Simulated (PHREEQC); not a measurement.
PHREEQC input (ion-association model, phreeqc.dat):

```
SOLUTION 1
  temp 25
  units mol/kgw
  pH 7 charge
  Cl 0.00208
  Ca 0.00104
  P 0.0096
  Na 0.0192
END
```

Output (species under 1e-10 mol/kgw left out):

```
Initial solution 1.

-----------------------------Solution composition------------------------------

	Elements           Molality       Moles

	Ca                1.040e-03   1.040e-03
	Cl                2.080e-03   2.080e-03
	Na                1.920e-02   1.920e-02
	P                 9.600e-03   9.600e-03

----------------------------Description of solution----------------------------

                                       pH  =   8.430      Charge balance
                                       pe  =   4.000
    Specific Conductance (µS/cm,  25°C)  = 1730
                        Density (g/cm³)  =   0.99843
                               Volume (L)  =   1.00305
                        Activity of water  =   0.999
                 Ionic strength (mol/kgw)  =   2.836e-02
                       Mass of water (kg)  =   1.000e+00
                 Total alkalinity (eq/kg)  =   9.600e-03
                       Temperature (°C)  =  25.00
                  Electrical balance (eq)  =  -7.147e-15
 Percent error, 100*(Cat-|An|)/(Cat+|An|)  =  -0.00
                               Iterations  =   9
                                  Total H  = 1.110220e+02
                                  Total O  = 5.554462e+01

----------------------------Distribution of species----------------------------

                                               Log       Log       Log    mole V
   Species          Molality    Activity  Molality  Activity     Gamma  cm³/mol

   OH-             3.210e-06   2.720e-06    -5.493    -5.565    -0.072     -3.95
   H+              4.244e-09   3.719e-09    -8.372    -8.430    -0.057      0.00
   H2O             5.551e+01   9.995e-01     1.744    -0.000     0.000     18.07
Ca            1.040e-03
   CaHPO4          4.165e-04   4.193e-04    -3.380    -3.378     0.003     (0)
   Ca+2            3.115e-04   1.694e-04    -3.507    -3.771    -0.264    -17.75
   CaPO4-          3.106e-04   2.667e-04    -3.508    -3.574    -0.066     (0)
   CaH2PO4+        1.365e-06   1.172e-06    -5.865    -5.931    -0.066     (0)
   CaOH+           8.862e-09   7.557e-09    -8.052    -8.122    -0.069     (0)
Cl            2.080e-03
   Cl-             2.080e-03   1.766e-03    -2.682    -2.753    -0.071     18.20
Na            1.920e-02
   Na+             1.903e-02   1.628e-02    -1.720    -1.788    -0.068     -1.28
   NaHPO4-         1.669e-04   1.433e-04    -3.778    -3.844    -0.066     35.54
P             9.600e-03
   HPO4-2          8.387e-03   4.513e-03    -2.076    -2.346    -0.269      7.23
   CaHPO4          4.165e-04   4.193e-04    -3.380    -3.378     0.003     (0)
   H2PO4-          3.148e-04   2.703e-04    -3.502    -3.568    -0.066     33.37
   CaPO4-          3.106e-04   2.667e-04    -3.508    -3.574    -0.066     (0)
   NaHPO4-         1.669e-04   1.433e-04    -3.778    -3.844    -0.066     35.54
   PO4-3           2.350e-06   5.471e-07    -5.629    -6.262    -0.633    -22.11
   CaH2PO4+        1.365e-06   1.172e-06    -5.865    -5.931    -0.066     (0)
   H3PO4           1.471e-10   1.480e-10    -9.833    -9.830     0.003     47.41

------------------------------Saturation indices-------------------------------

  Phase               SI** log IAP   log K(298 K,   1 atm)

  H2(g)           -24.91    -28.01   -3.10  H2
  H2O(g)           -1.50     -0.00    1.50  H2O
  Halite           -6.11     -4.54    1.57  NaCl
  Hydroxyapatite   11.25      7.83   -3.42  Ca5(PO4)3OH
  O2(g)           -33.47    -36.36   -2.89  O2

**For a gas, SI = log10(fugacity). Fugacity = pressure * phi / 1 atm.
  For ideal gases, phi = 1.
```

No solid was allowed to form. Examples of supersaturated solids here: Hydroxyapatite. Others may be too. Rows of some solids may be left out of the saturation table. The pe isn't typed and stays at its default of 4, so the indices of metals, sulfur and redox gases mean little.
